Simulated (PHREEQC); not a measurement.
Part of a PHREEQC output (ion-association model, wateq4f.dat) (species under 1e-09 mol/kgw left out):

```
Initial solution 1.

-----------------------------Solution composition------------------------------

	Elements           Molality       Moles

	B                 2.040e-02   2.040e-02
	Na                1.032e-01   1.032e-01
	S(6)              9.300e-02   9.300e-02

----------------------------Description of solution----------------------------

                                       pH  =   1.523      Charge balance
                                       pe  =   4.000
                        Activity of water  =   0.996
                 Ionic strength (mol/kgw)  =   1.760e-01
                       Mass of water (kg)  =   1.000e+00
                 Total alkalinity (eq/kg)  =  -8.280e-02
                       Temperature (°C)  =  20.00
                  Electrical balance (eq)  =  -9.714e-17
 Percent error, 100*(Cat-|An|)/(Cat+|An|)  =  -0.00
                               Iterations  =   9
                                  Total H  = 1.111564e+02
                                  Total O  = 5.593942e+01

----------------------------Distribution of species----------------------------

                                               Log       Log       Log    mole V
   Species          Molality    Activity  Molality  Activity     Gamma  cm³/mol

   H+              3.733e-02   3.001e-02    -1.428    -1.523    -0.095      0.00
   H2O             5.551e+01   9.958e-01     1.744    -0.002     0.000     18.05
B             2.040e-02
   H3BO3           2.040e-02   2.124e-02    -1.690    -1.673     0.018     (0)
Na            1.032e-01
   Na+             9.718e-02   7.309e-02    -1.012    -1.136    -0.124     (0)
   NaSO4-          6.022e-03   4.549e-03    -2.220    -2.342    -0.122     (0)
S(6)          9.300e-02
   HSO4-           4.547e-02   3.362e-02    -1.342    -1.473    -0.131     (0)
   SO4-2           4.151e-02   1.283e-02    -1.382    -1.892    -0.510     (0)
   NaSO4-          6.022e-03   4.549e-03    -2.220    -2.342    -0.122     (0)

------------------------------Saturation indices-------------------------------

  Phase               SI** log IAP   log K(293 K,   1 atm)

  H2(g)           -11.05    -14.17   -3.13  H2
  H2O(g)           -1.64     -0.00    1.64  H2O
  Mirabilite       -2.83     -4.18   -1.35  Na2SO4:10H2O
  O2(g)           -62.82    -65.68   -2.85  O2
  Thenardite       -3.99     -4.16   -0.17  Na2SO4

**For a gas, SI = log10(fugacity). Fugacity = pressure * phi / 1 atm.
  For ideal gases, phi = 1.
```

Q: What share of the S does its main species hold, and what mean charge does dissolved S carry?

A: HSO4- holds 49 % of the S; over all its species the charge per S is -1.45.

Precipitation was switched off in this run. Complexes and solids missing from the database can't appear. Rows of some solids may be left out of the saturation table. The pe isn't typed and stays at its default of 4, so the indices of metals, sulfur and redox gases mean little.
